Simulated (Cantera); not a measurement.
An isothermal, constant-pressure homogeneous reactor starts with C₂H₆ : O₂ : N₂ = 0.01 : 0.035 : 1 (molar parts), at 1275 K and 760 Torr. Integrator tolerance rtol = 1e-08.

Detailed kinetics in Cantera: GRI-Mech 3.0 (53 species, 325 reactions). The temperature is held fixed by assumption; the heat of reaction is taken as removed at once.

What does this change do: O2 0.035 to 0.012 parts?


```csv
quantity,before,after
x(C₂H₆) at 90.0 s,<1e-12 (gas-phase equilibrium <1e-12),1.96e-7 (gas-phase equilibrium <1e-12)
x(O₂) at 90.0 s,4.72e-6 (gas-phase equilibrium 1.11e-6),<1e-12 (gas-phase equilibrium <1e-12)
x(H₂O) at 90.0 s,0.0286 (gas-phase equilibrium 0.0286),0.00814 (gas-phase equilibrium 0.00269)
x(C₂H₄) at 90.0 s,<1e-12 (gas-phase equilibrium <1e-12),0.000127 (gas-phase equilibrium <1e-12)
x(NO₂) at 90.0 s,2.96e-10 (gas-phase equilibrium 2.36e-11),<1e-12 (gas-phase equilibrium <1e-12)
x(CO) at 90.0 s,6.61e-6 (gas-phase equilibrium 1.66e-6),0.0110 (gas-phase equilibrium 0.0179)
```
